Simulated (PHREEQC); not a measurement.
Part of a PHREEQC output (ion-association model, phreeqc.dat) (species under 1e-09 mol/kgw left out):

```
Initial solution 1.

-----------------------------Solution composition------------------------------

	Elements           Molality       Moles

	F                 7.336e-02   7.336e-02
	N(-3)             3.200e-05   3.200e-05
	Si                4.900e-05   4.900e-05

----------------------------Description of solution----------------------------

                                       pH  =   2.118      Charge balance
                                       pe  =   4.000
    Specific Conductance (µS/cm,  20°C)  = 2721
                        Density (g/cm³)  =   0.99887
                               Volume (L)  =   1.00260
                        Activity of water  =   0.999
                 Ionic strength (mol/kgw)  =   8.375e-03
                       Mass of water (kg)  =   1.000e+00
                 Total alkalinity (eq/kg)  =  -7.333e-02
                       Temperature (°C)  =  20.00
                  Electrical balance (eq)  =  -1.756e-13
 Percent error, 100*(Cat-|An|)/(Cat+|An|)  =  -0.00
                               Iterations  =  15
                                  Total H  = 1.110857e+02
                                  Total O  = 5.550622e+01

----------------------------Distribution of species----------------------------

                                               Log       Log       Log    mole V
   Species          Molality    Activity  Molality  Activity     Gamma  cm³/mol

   H+              8.294e-03   7.626e-03    -2.081    -2.118    -0.036      0.00
   H2O             5.551e+01   9.986e-01     1.744    -0.001     0.000     18.05
F             7.336e-02
   HF              6.328e-02   6.340e-02    -1.199    -1.198     0.001     12.26
   F-              6.674e-03   6.060e-03    -2.176    -2.218    -0.042     -1.33
   HF2-            1.554e-03   1.414e-03    -2.808    -2.850    -0.041     21.86
   SiF6-2          4.900e-05   3.382e-05    -4.310    -4.471    -0.161     42.44
N(-3)         3.200e-05
   NH4+            3.200e-05   2.898e-05    -4.495    -4.538    -0.043     17.84
Si            4.900e-05
   SiF6-2          4.900e-05   3.382e-05    -4.310    -4.471    -0.161     42.44

------------------------------Saturation indices-------------------------------

  Phase               SI** log IAP   log K(293 K,   1 atm)

  Chalcedony       -9.47    -13.08   -3.61  SiO2
  H2(g)           -12.28    -15.36   -3.09  H2
  H2O(g)           -1.63     -0.00    1.63  H2O
  NH3(g)          -13.72    -11.82    1.90  NH3
  O2(g)           -60.44    -63.30   -2.85  O2
  Quartz           -9.02    -13.08   -4.06  SiO2
  SiO2(a)         -10.33    -13.08   -2.75  SiO2

**For a gas, SI = log10(fugacity). Fugacity = pressure * phi / 1 atm.
  For ideal gases, phi = 1.
```

**Question.** What share of the F does its main species hold, and what mean charge does dissolved F carry?

**Answer.** HF holds 86 % of the F; over all its species the charge per F is -0.11.

Precipitation was switched off in this run. Species that the database lacks are ignored. SiF6-2 is the database's only silicon fluoride. Rows of some solids may be left out of the saturation table. The pe isn't typed and stays at its default of 4, so the indices of metals, sulfur and redox gases mean little. The printed conductance leaves out ions that have no diffusion coefficient in the database.
